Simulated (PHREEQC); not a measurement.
Part of a PHREEQC output (ion-association model, phreeqc.dat) (species under 1e-09 mol/kgw left out):

```
Initial solution 1.

-----------------------------Solution composition------------------------------

	Elements           Molality       Moles

	C(4)              1.457e-02   1.457e-02  Equilibrium with CO2(g)
	F                 1.904e-01   1.904e-01
	N(-3)             3.500e-04   3.500e-04

----------------------------Description of solution----------------------------

                                       pH  =   2.027      Charge balance
                                       pe  =   4.000
    Specific Conductance (µS/cm,  68°C)  = 7915
                        Density (g/cm³)  =   0.98034
                               Volume (L)  =   1.02460
                        Activity of water  =   0.996
                 Ionic strength (mol/kgw)  =   1.075e-02
                       Mass of water (kg)  =   1.000e+00
                 Total alkalinity (eq/kg)  =  -1.900e-01
                       Total CO2 (mol/kg)  =   1.457e-02
                       Temperature (°C)  =  68.00
                  Electrical balance (eq)  =   4.585e-17
 Percent error, 100*(Cat-|An|)/(Cat+|An|)  =   0.00
                               Iterations  =  12
                                  Total H  = 1.112038e+02
                                  Total O  = 5.553537e+01

----------------------------Distribution of species----------------------------

                                               Log       Log       Log    mole V
   Species          Molality    Activity  Molality  Activity     Gamma  cm³/mol

   H+              1.040e-02   9.398e-03    -1.983    -2.027    -0.044      0.00
   H2O             5.551e+01   9.964e-01     1.744    -0.002     0.000     18.40
C(4)          1.457e-02
   CO2             1.455e-02   1.459e-02    -1.837    -1.836     0.001     36.65
   (CO2)2          1.184e-05   1.187e-05    -4.927    -4.925     0.001     73.30
   HCO3-           8.590e-07   7.683e-07    -6.066    -6.114    -0.048     25.85
F             1.904e-01
   HF              1.749e-01   1.754e-01    -0.757    -0.756     0.001     13.71
   F-              6.080e-03   5.402e-03    -2.216    -2.267    -0.051     -2.00
   HF2-            4.665e-03   4.154e-03    -2.331    -2.381    -0.050     22.62
N(-3)         3.500e-04
   NH4+            3.500e-04   3.098e-04    -3.456    -3.509    -0.053     18.22

------------------------------Saturation indices-------------------------------

  Phase               SI** log IAP   log K(341 K,   1 atm)

  CO2(g)           -0.00     -1.84   -1.83  CO2	 Pressure   1.0 atm, phi 0.996
  H2(g)           -12.23    -15.37   -3.14  H2
  H2O(g)           -0.55     -0.00    0.55  H2O
  NH3(g)          -10.61     -9.58    1.03  NH3
  O2(g)           -46.44    -49.52   -3.08  O2

**For a gas, SI = log10(fugacity). Fugacity = pressure * phi / 1 atm.
  For ideal gases, phi = 1.
```

Q: What share of the F does its main species hold, and what mean charge does dissolved F carry?

A: HF holds 92 % of the F; over all its species the charge per F is -0.06.

This is a speciation only: nothing precipitates in the calculation. Complexes and solids missing from the database can't appear. At this temperature some constants are extrapolated from 25 °C, and those without enthalpy data are left unchanged. Rows of some solids may be left out of the saturation table. The pe isn't typed and stays at its default of 4, so the indices of metals, sulfur and redox gases mean little. The printed conductance leaves out ions that have no diffusion coefficient in the database. Solids whose constants lack an enthalpy keep their 25 °C log K in the table.
